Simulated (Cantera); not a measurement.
Source: NASA polynomial tables (part measured, part estimated), evaluated in Cantera. Values are per mole of reaction as written; species without (g) are pure solids or liquids, kept so even where they would boil at 1 bar.

Task: Between 300 and 823 K, where is each reaction favourable under standard conditions?
- 3 Sr + O3(g) ⇌ 3 SrO
- O(g) + SrF2 ⇌ F2(g) + SrO
- 3 F2(g) + 3 SrO ⇌ O3(g) + 3 SrF2

Result: 
- 3 Sr + O3(g) ⇌ 3 SrO: ΔG° is -1847 kJ at 300 K and -1728 kJ at 823 K; it stays negative (K > 1). ΔH° is -1911 kJ and ΔS° -223 J/K at 823 K.
- O(g) + SrF2 ⇌ F2(g) + SrO: ΔG° is 372 kJ at 300 K and 368 kJ at 823 K; it stays positive (K < 1). ΔH° is 369 kJ and ΔS° 1 J/K at 823 K.
- 3 F2(g) + 3 SrO ⇌ O3(g) + 3 SrF2: ΔG° is -1648 kJ at 300 K and -1503 kJ at 823 K; it stays negative (K > 1). ΔH° is -1722 kJ and ΔS° -266 J/K at 823 K.
